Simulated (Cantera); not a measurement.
A perfectly stirred reactor is fed with C₂H₆ : O₂ : N₂ = 1 : 6.6 : 24.8 (molar parts), equivalence ratio 0.53, at 1.00 bar; it is adiabatic with a 798 K inlet, and is followed from long to short residence time, starting on the burning branch (τ in s: 0.083, 0.035, 0.014, 0.006, 0.0025, 0.001, 0.00044, 0.00018, 7.6e-05, 3.2e-05, 1.3e-05, 5.5e-06).

Cantera simulation using GRI-Mech 3.0 (53 species, 325 reactions); the numbers are that mechanism's predictions, not measurements.

One state of this run: T (K) = 1939; x C₂H₆ = 2.30e-6; x O₂ = 0.0938; x C₂H₄ = 5.14e-6; x CO = 0.00159; x NO = 6.46e-5. x: mole fraction; the columns are a selection and need not sum to one.

Q: Which value of τ (s) does it belong to?
(A) 0.00044
(B) 0.035
(C) 0.014
(D) 1.3e-5

A: C, 0.014
